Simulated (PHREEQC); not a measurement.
Predominance of Mn at 25 °C: total Mn 4e-07 mol/kgw, in an inert sodium salt; pH is set by adding NaOH or an inert acid, and the ionic strength runs from 0.0010 to 0.40 mol/kgw over the map. No CO2 enters from the air. The second axis is log10 of total C(4) in mol/kgw; Mn is present as Mn(2), closed to oxygen. The run lets Rhodochrosite, Pyrochroite precipitate or redissolve, and no other solid.  Each point names the form that holds most of the Mn.

The numbers come from PHREEQC with the ion-association model, wateq4f.dat.

**Question.** Which form predominates at each of these points? (1) pH 9.5, log total C(4) -2.25; (2) pH 9.5, log total C(4) -1; (3) pH 6.17, log total C(4) -5.58; (4) pH 2, log total C(4) -5.17.

**Answer.** (1) MnCO3 (aq); (2) MnCO3 (aq); (3) Mn+2; (4) Mn+2.

Phases and species missing from the database can't appear, and slow reactions may keep a real system off this map.
